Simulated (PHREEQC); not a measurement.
**Copper plating or etch bath (model solution)**

Make-up at 5 °C and 100 atm: 0.057 mol Cu(NO3)2 and 0.017 mol FeCl3 per kg of water. Closed to the air; pH follows from the charge balance.

All values are PHREEQC results (ion-association model, phreeqc.dat), not measurements.

Problem. Give the saturation index SI = log(IAP/K) of Hematite (Fe2O3), Goethite (FeOOH), before anything precipitates. Which could form?

Solution. Hematite +10.37; Goethite +4.23. Supersaturated: Hematite, Goethite. (pH 2.31.)

Under pressure, the constants of complexes without a molar volume in the database are unreliable. Away from 25 °C the constants follow the database's enthalpies or fits; those with neither stay at their 25 °C values.
